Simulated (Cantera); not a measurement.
Feed: 1 mol TiN, 0.011 mol N₂, at 46000 Pa.

Method: chemical equilibrium by Gibbs-energy minimisation in Cantera with the NASA 1993 tables (ideal gas, pure condensed phases). Candidate condensed phases: Ti, TiN; 3 gas species. TiN: taken at fixed stoichiometry. The numbers say what is thermodynamically allowed, not how fast it happens. All values below are at 2073 K.

Base state: N₂ 1.00 (mole fractions); condensed: TiN(s).

Problem. What changes in the equilibrium state with this change: TiN replaced by AlN?

Solution. 
```json
[
 {"species": "N₂", "before": "1.00", "after": "1.000"},
 {"species": "Al", "before": "0", "after": "0.000250"},
 {"species": "TiN(s), mol", "before": "1.00", "after": "0"},
 {"species": "AlN(s), mol", "before": "0", "after": "1.000"}
]
```
Further candidate phases: Al, AlN.
